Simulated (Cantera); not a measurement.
A counterflow diffusion flame at 750 Torr, nozzles 20 mm apart: fuel side 100 % C2H4 at 550 K, oxidiser side 21.0 % O2, 79.0 % N2 at 648 K, fuel mass flux 1.2 times the oxidiser's; mixture-averaged transport, no radiation.

Cantera simulation using GRI-Mech 3.0 (53 species, 325 reactions); the numbers are that mechanism's predictions, not measurements. GRI-Mech 3.0 was tuned for natural gas; its chemistry of ethylene as a main component is partial and can be far from experiment. GRI-Mech 3.0 has no aromatics or soot, which form on the fuel side of real flames. The maximum strain rate includes the flame's own expansion and is several times the mean.

x: mole fraction; the columns are a selection and need not sum to one.

```csv
oxidiser flux (kg/m²/s),max strain (1/s),mean strain (1/s),T max (K),peak x OH,peak x H,peak x NO,peak x CO,peak x C2H2
0.25,___,47.8,2300,0.0106,0.00620,0.000549,0.110,0.0971
0.35,___,66.9,2282,0.0105,0.00655,0.000516,0.108,0.0961
0.48,___,91.8,2266,0.0104,0.00689,0.000487,0.106,0.0955
0.67,___,128,2249,0.0103,0.00725,0.000457,0.104,0.0948
0.93,___,178,2234,0.0103,0.00763,0.000426,0.103,0.0942
1.3,___,249,2215,0.0101,0.00799,0.000388,0.101,0.0930
1.8,___,344,2194,0.00986,0.00829,0.000345,0.100,0.0914
```

**Question.** Complete the blanks.

**Answer.** 
- 0.25, max strain (1/s): 264
- 0.35, max strain (1/s): 361
- 0.48, max strain (1/s): 485
- 0.67, max strain (1/s): 662
- 0.93, max strain (1/s): 900
- 1.3, max strain (1/s): 1230
- 1.8, max strain (1/s): 1660
